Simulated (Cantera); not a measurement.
A freely propagating, adiabatic, planar premixed flame of C2H6 : O2 : N2 : H2 = 1 : 4.32 : 16.2 : 0.11 (molar parts), equivalence ratio 0.82, unburnt at 525 K and 82.5 Torr; mixture-averaged transport, grid criteria slope 0.08 and curve 0.16, no radiation.

Detailed kinetics in Cantera: GRI-Mech 3.0 (53 species, 325 reactions). Burning velocities carry a grid error of a few per cent, more on coarse grids.

### Question
Predict: laminar burning velocity; thermal thickness; peak x(CH4); peak x(C2H); peak x(CO); peak x(C2H2).

### Answer
```json
{
  "laminar_burning_velocity": "131 cm/s",
  "thermal_thickness": "2.36 mm",
  "peak x(CH4)": "0.00158",
  "peak x(C2H)": "7.25e-7",
  "peak x(CO)": "0.0551",
  "peak x(C2H2)": "0.000463"
}
```
